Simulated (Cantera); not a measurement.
Charge: 1 mol TEOS, 0.17 mol N2O, 0.4 mol H2, 0.18 mol H2O.

Cantera equilibrium calculation (NASA polynomials, part measured and part estimated; ideal gas, pure solids and liquids). Candidate condensed phases: C, C6H6, C7H8, C8H18, H2O, Si, SiC, SiO2, Si2N2O, Si3N4; 151 gas species. The feed counts by its element totals alone. Mutual solubility and eutectic melting of coexisting phases are not modelled. The tables hold silica as quartz up to 1696 K and as liquid above; real silica turns to tridymite and cristobalite and melts near 1996 K. Gases not in the tables: Si(OH)4. Rates play no part.

Stable condensed phases, one row left out:

```
T in K \ P in Pa
              5     15     45    140    410   1200   3700  11000  33000 100000
   1925       A      A      A      A      A      A      A      A      A      A
   1825       A      A      A      A      A      A      A      A      A      A
   1725       A      A      A      A      A      A      A      A      A      B
   1625       A      A      A      A      A      A      A      A      B      C
   1525       A      A      A      A      A      A      A      B      C      D
   1425       A      A      A      A      A      B      C      C      D      D
   1325       A      A      A      B      E      C      D      D      D      D
   1225       A      B      E      C      D      D      D      D      D      D
   1125       C      C      D      D      D      D      D      D      D      D
    925       D      D      D      D      D      D      D      D      D      D
    825       D      D      D      D      D      D      D      D      D      D
    725       D      D      D      D      D      D      D      D      D      D
```

A: C + SiC; B: C + SiC + Si2N2O; C: C + SiO2 + Si2N2O; D: C + SiO2; E: C + SiC + SiO2 + Si2N2O.

Question: Give the row for 1025 K.

Answer: 5: C + SiO2; 15: C + SiO2; 45: C + SiO2; 140: C + SiO2; 410: C + SiO2; 1200: C + SiO2; 3700: C + SiO2; 11000: C + SiO2; 33000: C + SiO2; 100000: C + SiO2.
